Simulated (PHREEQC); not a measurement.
Part of a PHREEQC output (ion-association model, phreeqc.dat) (species under 1e-09 mol/kgw left out):

```
Initial solution 1.

-----------------------------Solution composition------------------------------

	Elements           Molality       Moles

	Na                5.600e-01   5.600e-01
	P                 2.800e-01   2.800e-01

----------------------------Description of solution----------------------------

                                       pH  =   8.932      Charge balance
                                       pe  =   4.000
    Specific Conductance (µS/cm,  25°C)  = 27889
                        Density (g/cm³)  =   1.03042
                               Volume (L)  =   1.00906
                        Activity of water  =   0.987
                 Ionic strength (mol/kgw)  =   7.484e-01
                       Mass of water (kg)  =   1.000e+00
                 Total alkalinity (eq/kg)  =   2.800e-01
                       Temperature (°C)  =  25.00
                  Electrical balance (eq)  =   8.472e-10
 Percent error, 100*(Cat-|An|)/(Cat+|An|)  =   0.00
                               Iterations  =   8
                                  Total H  = 1.112925e+02
                                  Total O  = 5.662623e+01

----------------------------Distribution of species----------------------------

                                               Log       Log       Log    mole V
   Species          Molality    Activity  Molality  Activity     Gamma  cm³/mol

   OH-             1.420e-05   8.533e-06    -4.848    -5.069    -0.221     -2.51
   H+              1.557e-09   1.170e-09    -8.808    -8.932    -0.124      0.00
   H2O             5.551e+01   9.865e-01     1.744    -0.006     0.000     18.07
Na            5.600e-01
   Na+             5.136e-01   3.695e-01    -0.289    -0.432    -0.143     -0.46
   NaHPO4-         4.641e-02   3.109e-02    -1.333    -1.507    -0.174     86.68
P             2.800e-01
   HPO4-2          2.312e-01   4.314e-02    -0.636    -1.365    -0.729      9.86
   NaHPO4-         4.641e-02   3.109e-02    -1.333    -1.507    -0.174     86.68
   H2PO4-          1.214e-03   8.131e-04    -2.916    -3.090    -0.174     34.84
   PO4-3           1.200e-03   1.662e-05    -2.921    -4.779    -1.858    -16.90

------------------------------Saturation indices-------------------------------

  Phase               SI** log IAP   log K(298 K,   1 atm)

  H2(g)           -25.91    -29.01   -3.10  H2
  H2O(g)           -1.51     -0.01    1.50  H2O
  O2(g)           -31.47    -34.36   -2.89  O2

**For a gas, SI = log10(fugacity). Fugacity = pressure * phi / 1 atm.
  For ideal gases, phi = 1.
```

Q: What share of the Na does its main species hold, and what mean charge does dissolved Na carry?

A: Na+ holds 92 % of the Na; over all its species the charge per Na is 0.83.

Precipitation was switched off in this run. Ionic strength above about 0.7 mol/kgw puts this run outside the model's range. Rows of some solids may be left out of the saturation table. The pe isn't typed and stays at its default of 4, so the indices of metals, sulfur and redox gases mean little. The printed conductance leaves out ions that have no diffusion coefficient in the database.
